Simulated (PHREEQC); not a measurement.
0.025 mol of Quartz (SiO2) reacts with 1 kg of water at 40 °C by the database's rate law, with 86 m² per mol, salt factor 1. Oxygen is held at 0.21 atm. The system is closed to CO2. Nothing may precipitate in this run.

Base run: PHREEQC, ion-association model, phreeqc.dat. Each further column changes one thing. The table gives pH.

```tsv
time (s)	base	surface area ten times larger	temperature from 40 to 55 °C
400000	6.77	6.76	6.57
1000000	6.77	6.76	6.57
2520000	6.77	6.76	6.56
6340000	6.76	6.74	6.56
1.59e7	6.76	6.71	6.55
2.52e7	6.76	6.69	6.54
6.34e7	6.74	6.64	6.51
1.59e8	6.71	6.59	6.46
4.00e8	6.66	6.58	6.41
```

At this temperature some constants are extrapolated from 25 °C, and those without enthalpy data are left unchanged.
